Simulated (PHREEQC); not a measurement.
PHREEQC input (ion-association model, phreeqc.dat):

```
SOLUTION 1
  temp 25
  units mol/kgw
  pH 7 charge
  Cl 0.154
  Zn 0.077
END
```

Output (species under 1e-10 mol/kgw left out):

```
Initial solution 1.

-----------------------------Solution composition------------------------------

	Elements           Molality       Moles

	Cl                1.540e-01   1.540e-01
	Zn                7.700e-02   7.700e-02

----------------------------Description of solution----------------------------

                                       pH  =   5.063      Charge balance
                                       pe  =   4.000
    Specific Conductance (µS/cm,  25°C)  = 13175
                        Density (g/cm³)  =   1.00656
                               Volume (L)  =   1.00391
                        Activity of water  =   0.996
                 Ionic strength (mol/kgw)  =   2.135e-01
                       Mass of water (kg)  =   1.000e+00
                 Total alkalinity (eq/kg)  =  -9.140e-17
                       Temperature (°C)  =  25.00
                  Electrical balance (eq)  =   2.491e-14
 Percent error, 100*(Cat-|An|)/(Cat+|An|)  =   0.00
                               Iterations  =   7
                                  Total H  = 1.110125e+02
                                  Total O  = 5.550623e+01

----------------------------Distribution of species----------------------------

                                               Log       Log       Log    mole V
   Species          Molality    Activity  Molality  Activity     Gamma  cm³/mol

   H+              1.087e-05   8.640e-06    -4.964    -5.063    -0.100      0.00
   OH-             1.663e-09   1.167e-09    -8.779    -8.933    -0.154     -3.47
   H2O             5.551e+01   9.962e-01     1.744    -0.002     0.000     18.07
Cl            1.540e-01
   Cl-             1.448e-01   1.029e-01    -0.839    -0.988    -0.148     18.47
   ZnCl+           7.748e-03   5.528e-03    -2.111    -2.257    -0.147    -14.41
   ZnCl2           5.670e-04   5.956e-04    -3.246    -3.225     0.021    102.03
   ZnCl3-          9.637e-05   6.876e-05    -4.016    -4.163    -0.147     15.74
   ZnCl4-2         1.218e-05   3.546e-06    -4.914    -5.450    -0.536    147.48
   ZnOHCl          7.466e-06   7.842e-06    -5.127    -5.106     0.021     (0)
Zn            7.700e-02
   Zn+2            6.857e-02   1.996e-02    -1.164    -1.700    -0.536    -24.47
   ZnCl+           7.748e-03   5.528e-03    -2.111    -2.257    -0.147    -14.41
   ZnCl2           5.670e-04   5.956e-04    -3.246    -3.225     0.021    102.03
   ZnCl3-          9.637e-05   6.876e-05    -4.016    -4.163    -0.147     15.74
   ZnCl4-2         1.218e-05   3.546e-06    -4.914    -5.450    -0.536    147.48
   ZnOHCl          7.466e-06   7.842e-06    -5.127    -5.106     0.021     (0)
   ZnOH+           3.393e-06   2.524e-06    -5.469    -5.598    -0.129     (0)
   Zn(OH)2         3.181e-09   3.341e-09    -8.497    -8.476     0.021     (0)

------------------------------Saturation indices-------------------------------

  Phase               SI** log IAP   log K(298 K,   1 atm)

  H2(g)           -18.18    -21.28   -3.10  H2
  H2O(g)           -1.50     -0.00    1.50  H2O
  O2(g)           -46.94    -49.83   -2.89  O2
  Zn(OH)2(e)       -3.08      8.42   11.50  Zn(OH)2

**For a gas, SI = log10(fugacity). Fugacity = pressure * phi / 1 atm.
  For ideal gases, phi = 1.
```

Precipitation was switched off in this run. Rows of some solids may be left out of the saturation table. The pe isn't typed and stays at its default of 4, so the indices of metals, sulfur and redox gases mean little. The printed conductance leaves out ions that have no diffusion coefficient in the database.
